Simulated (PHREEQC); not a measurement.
Predominance of As at 25 °C: total As 3e-07 mol/kgw, in an inert sodium salt; pH is set by adding NaOH or an inert acid, and the ionic strength runs from 0.0010 to 0.14 mol/kgw over the map. No CO2 enters from the air. The second axis is pe, inside the stability field of water, with full redox equilibrium. Only these solids could form: Arsenolite, As_native.  Each point names the form that holds most of the As.

Equilibrium calculation in PHREEQC: ion-association model, wateq4f.dat.

At pe = -11.5, how does the predominant form change with pH (grid from 12 to 13, step 1)?

As_native (solid) at pH 12; H2AsO3- at pH 13.

At pe = 6.5, how does the predominant form change with pH (grid from 1 to 13, step 1)?

H3AsO3 (aq) at pH 1 to 2; H2AsO4- at pH 3 to 7; HAsO4-2 at pH 8 to 11; AsO4-3 at pH 12 to 13.

Phases and species missing from the database can't appear, and slow reactions may keep a real system off this map.
